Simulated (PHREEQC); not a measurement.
PHREEQC input (ion-association model, phreeqc.dat):

```
SOLUTION 1
  temp 20
  units mol/kgw
  pH 7 charge
  B 0.13
  Na 6.2e-05
  Cl 0.14
  Li 0.14
END
```

Output (species under 1e-08 mol/kgw left out):

```
Initial solution 1.

-----------------------------Solution composition------------------------------

	Elements           Molality       Moles

	B                 1.300e-01   1.300e-01
	Cl                1.400e-01   1.400e-01
	Li                1.400e-01   1.400e-01
	Na                6.200e-05   6.200e-05

----------------------------Description of solution----------------------------

                                       pH  =   5.841      Charge balance
                                       pe  =   4.000
    Specific Conductance (µS/cm,  20°C)  = 11641
                        Density (g/cm³)  =   1.00467
                               Volume (L)  =   1.00926
                        Activity of water  =   0.993
                 Ionic strength (mol/kgw)  =   1.401e-01
                       Mass of water (kg)  =   1.000e+00
                 Total alkalinity (eq/kg)  =   6.200e-05
                       Temperature (°C)  =  20.00
                  Electrical balance (eq)  =  -1.679e-11
 Percent error, 100*(Cat-|An|)/(Cat+|An|)  =  -0.00
                               Iterations  =   6
                                  Total H  = 1.114024e+02
                                  Total O  = 5.589622e+01

----------------------------Distribution of species----------------------------

                                               Log       Log       Log    mole V
   Species          Molality    Activity  Molality  Activity     Gamma  cm³/mol

   H+              1.775e-06   1.443e-06    -5.751    -5.841    -0.090      0.00
   H2O             5.551e+01   9.930e-01     1.744    -0.003     0.000     18.05
B             1.300e-01
   H3BO3           1.299e-01   1.342e-01    -0.886    -0.872     0.014     38.83
   H2BO3-          6.377e-05   4.877e-05    -4.195    -4.312    -0.116     (0)
Cl            1.400e-01
   Cl-             1.400e-01   1.041e-01    -0.854    -0.982    -0.129     18.21
Li            1.400e-01
   Li+             1.400e-01   1.089e-01    -0.854    -0.963    -0.109     -0.96
Na            6.200e-05
   Na+             6.200e-05   4.761e-05    -4.208    -4.322    -0.115     -1.29

------------------------------Saturation indices-------------------------------

  Phase               SI** log IAP   log K(293 K,   1 atm)

  H2(g)           -19.72    -22.81   -3.09  H2
  H2O(g)           -1.64     -0.00    1.63  H2O
  Halite           -6.87     -5.30    1.57  NaCl
  O2(g)           -45.55    -48.41   -2.85  O2

**For a gas, SI = log10(fugacity). Fugacity = pressure * phi / 1 atm.
  For ideal gases, phi = 1.
```

This is a speciation only: nothing precipitates in the calculation. Rows of some solids may be left out of the saturation table. The pe isn't typed and stays at its default of 4, so the indices of metals, sulfur and redox gases mean little.
